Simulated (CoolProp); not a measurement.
A single-stage vapour-compression cycle with R1234yf: evaporating at 208.15 K (dew point), condensing at 266.15 K (bubble point), superheat 5 K, subcooling 8 K, compressor efficiency 0.6, no pressure losses. Each further row changes one setting.

Computed with CoolProp (reference Helmholtz-energy equation of state, Lemmon 2022).

| case | cooling COP | pressure ratio | discharge temperature (K) | refrigerating effect (kJ/kg) | volumetric capacity (kJ/m³) |
|---|---|---|---|---|---|
| as stated | 1.78 | 16.0 | 314.3 | 142 | 143 |
| evaporating temperature 213.15 K | 2.04 | 11.8 | 308.8 | ? | ? |
| condensing temperature 261.15 K | 2.00 | 13.3 | 307.5 | 149 | 149 |
| subcooling 13 K | 1.86 | 16.0 | 314.3 | 149 | 149 |
| superheat 15 K | 1.79 | 16.0 | ? | 150 | 143 |
| compressor efficiency 0.5 | ? | 16.0 | 330.9 | 142 | 143 |

Task: Some entries are withheld; supply them.

Result: 
- evaporating temperature 213.15 K, refrigerating effect (kJ/kg): 146
- evaporating temperature 213.15 K, volumetric capacity (kJ/m³): 196
- superheat 15 K, discharge temperature (K): 325.8
- compressor efficiency 0.5, cooling COP: 1.48
